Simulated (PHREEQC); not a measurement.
Predominance of Mn at 25 °C: total Mn 2e-06 mol/kgw, C(4) 0.013, F 0.031, in an inert sodium salt; pH is set by adding NaOH or an inert acid, and the ionic strength runs from 0.14 to 0.30 mol/kgw over the map. No CO2 enters from the air. The second axis is pe, inside the stability field of water, with full redox equilibrium; C(-4) is shut off. The run lets Rhodochrosite, Pyrochroite, Pyrolusite, Manganite, Hausmannite, Bixbyite precipitate or redissolve, and no other solid.  Each point names the form that holds most of the Mn.

The numbers come from PHREEQC with the ion-association model, wateq4f.dat.

Problem. Which form predominates at each of these points? (1) pH 9, pe -5 (Eh -0.30 V); (2) pH 13, pe -2 (Eh -0.12 V); (3) pH 4, pe 10 (Eh 0.59 V); (4) pH 13, pe 7 (Eh 0.41 V); (5) pH 2, pe 0 (Eh 0.00 V); (6) pH 13, pe -9 (Eh -0.53 V); (7) pH 13, pe -7 (Eh -0.41 V).

Solution. (1) Rhodochrosite (solid); (2) Hausmannite (solid); (3) Mn+2; (4) Pyrolusite (solid); (5) Mn+2; (6) Pyrochroite (solid); (7) Pyrochroite (solid).

Phases and species missing from the database can't appear, and slow reactions may keep a real system off this map.
